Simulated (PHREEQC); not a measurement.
Model water analysis in mg/L, 10 °C, pH 2.47, pe 9.1: Na 1920; K 251; Ca 162; Mg 240; Cl 1130; S(6) as SO4 4280; Sr 263; Mn(2) 190; Cu(2) 1.01; Zn 7.5; N(5) as NO3 0.971.

Cl is adjusted to close the charge balance.
Valence states are taken as typed.

All values are PHREEQC results (ion-association model, phreeqc.dat), not measurements.

```yaml
ionic_strength: 0.162 mol/kgw
specific_conductance: 8320 µS/cm
density: 1.008 g/cm³
total_alkalinity: -7.39 meq/kg
```

| species | molality | activity | log γ |
|---|---|---|---|
| Na+ | 0.0806 | 0.0615 | -0.117 |
| Cl- | 0.0494 | 0.0364 | -0.133 |
| SO4-2 | 0.0307 | 0.00992 | -0.490 |
| Mg+2 | 0.00642 | 0.00237 | -0.433 |
| K+ | 0.00616 | 0.00452 | -0.135 |
| H+ | 0.00419 | 0.00339 | -0.092 |

This is a speciation only: nothing precipitates in the calculation. Saturation is exceeded, for instance for Celestite; the values hold only as long as no solid forms. Complexes and solids missing from the database can't appear. Away from 25 °C the constants follow the database's enthalpies or fits; those with neither stay at their 25 °C values.
